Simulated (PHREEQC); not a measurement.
PHREEQC input (ion-association model, wateq4f.dat):

```
SOLUTION 1
  temp 25
  units mol/kgw
  pH 7 charge
  Cl 0.3826
  Cu(2) 0.0033
  Fe(3) 0.12
END
```

Output (species under 1e-10 mol/kgw left out):

```
Initial solution 1.

-----------------------------Solution composition------------------------------

	Elements           Molality       Moles

	Cl                3.826e-01   3.826e-01
	Cu(2)             3.300e-03   3.300e-03
	Fe(3)             1.200e-01   1.200e-01

----------------------------Description of solution----------------------------

                                       pH  =   1.700      Charge balance
                                       pe  =   4.000
                        Activity of water  =   0.993
                 Ionic strength (mol/kgw)  =   4.584e-01
                       Mass of water (kg)  =   1.000e+00
                 Total alkalinity (eq/kg)  =  -2.560e-01
                       Temperature (°C)  =  25.00
                  Electrical balance (eq)  =  -6.461e-11
 Percent error, 100*(Cat-|An|)/(Cat+|An|)  =  -0.00
                               Iterations  =  13
                                  Total H  = 1.110484e+02
                                  Total O  = 5.551620e+01

----------------------------Distribution of species----------------------------

                                               Log       Log       Log    mole V
   Species          Molality    Activity  Molality  Activity     Gamma  cm³/mol

   H+              2.599e-02   1.994e-02    -1.585    -1.700    -0.115      0.00
   H2O             5.551e+01   9.927e-01     1.744    -0.003     0.000     18.07
Cl            3.826e-01
   Cl-             2.834e-01   1.841e-01    -0.548    -0.735    -0.187     (0)
   FeCl+2          6.538e-02   1.450e-02    -1.185    -1.839    -0.654     (0)
   FeCl2+          1.631e-02   1.193e-02    -1.788    -1.923    -0.136     (0)
   CuCl+           5.295e-04   3.476e-04    -3.276    -3.459    -0.183     (0)
   FeCl3           1.976e-04   2.196e-04    -3.704    -3.658     0.046     (0)
   CuCl2           3.093e-05   3.438e-05    -4.510    -4.464     0.046     (0)
   CuCl3-          3.421e-08   2.246e-08    -7.466    -7.649    -0.183     (0)
Cu(2)         3.300e-03
   Cu+2            2.740e-03   7.014e-04    -2.562    -3.154    -0.592     (0)
   CuCl+           5.295e-04   3.476e-04    -3.276    -3.459    -0.183     (0)
   CuCl2           3.093e-05   3.438e-05    -4.510    -4.464     0.046     (0)
   CuCl3-          3.421e-08   2.246e-08    -7.466    -7.649    -0.183     (0)
   CuOH+           5.319e-10   3.492e-10    -9.274    -9.457    -0.183     (0)
Fe(3)         1.200e-01
   FeCl+2          6.538e-02   1.450e-02    -1.185    -1.839    -0.654     (0)
   Fe+3            2.829e-02   2.608e-03    -1.548    -2.584    -1.035     (0)
   FeCl2+          1.631e-02   1.193e-02    -1.788    -1.923    -0.136     (0)
   FeOH+2          3.779e-03   8.383e-04    -2.423    -3.077    -0.654     (0)
   Fe2(OH)2+4      2.812e-03   1.892e-05    -2.551    -4.723    -2.172     (0)
   FeCl3           1.976e-04   2.196e-04    -3.704    -3.658     0.046     (0)
   Fe3(OH)4+5      1.354e-04   5.462e-08    -3.869    -7.263    -3.394     (0)
   Fe(OH)2+        1.983e-05   1.382e-05    -4.703    -4.859    -0.157     (0)

------------------------------Saturation indices-------------------------------

  Phase               SI** log IAP   log K(298 K,   1 atm)

  Atacamite        -9.29     -1.95    7.34  Cu2(OH)3Cl
  Cu(OH)2          -8.40      0.24    8.64  Cu(OH)2
  Fe(OH)2.7Cl.3     4.82      1.78   -3.04  Fe(OH)2.7Cl0.3
  Fe(OH)3(a)       -2.38      2.51    4.89  Fe(OH)3
  Goethite          3.51      2.51   -1.00  FeOOH
  H2(g)           -11.40    -14.55   -3.15  H2
  H2O(g)           -1.51     -0.00    1.51  H2O
  Hematite          9.03      5.02   -4.01  Fe2O3
  Maghemite        -1.36      5.02    6.39  Fe2O3
  Melanothallite   -8.35     -4.62    3.73  CuCl2
  O2(g)           -60.39    -63.29   -2.89  O2
  Tenorite         -7.38      0.24    7.62  CuO

**For a gas, SI = log10(fugacity). Fugacity = pressure * phi / 1 atm.
  For ideal gases, phi = 1.
```

No solid was allowed to form. The solution is supersaturated, for example in Hematite (slow to form), Goethite (slow to form), so a real one may precipitate; this is no full list. Rows of some solids may be left out of the saturation table. The pe isn't typed and stays at its default of 4, so the indices of metals, sulfur and redox gases mean little.
